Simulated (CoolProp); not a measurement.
A single-stage vapour-compression cycle with the fluid: evaporating at 315.15 K (dew point), condensing at 358.15 K (bubble point), superheat 10 K, subcooling 8 K, compressor efficiency 0.6, no pressure losses. The same conditions are run with several fluids, on thermodynamics alone (safety and materials aside).

Computed with CoolProp (reference Helmholtz-energy equation of state of each fluid (R236EA: Rui 2013; 1-butene: Lemmon 2005; ammonia: Gao 2020; R22: Kamei 1995; R113: Marx 1992; fluoroethane (R161): Wu 2012)).

Question: Rank R236EA, 1-butene, ammonia, R22, R113, fluoroethane (R161) by cooling COP, highest first.

Answer: R113 (3.93), 1-butene (3.74), R236EA (3.63), ammonia (3.59), fluoroethane (R161) (3.33), R22 (3.17)

```tsv
fluid	pressure ratio	discharge temperature (K)	refrigerating effect (kJ/kg)	volumetric capacity (kJ/m³)
R236EA	3.14	368.0	109	2430
1-butene	2.75	377.5	270	3030
ammonia	2.81	445.2	942	11300
R22	2.51	397.5	123	7970
R113	3.60	372.5	120	718
fluoroethane (R161)	2.53	392.2	235	7440
```
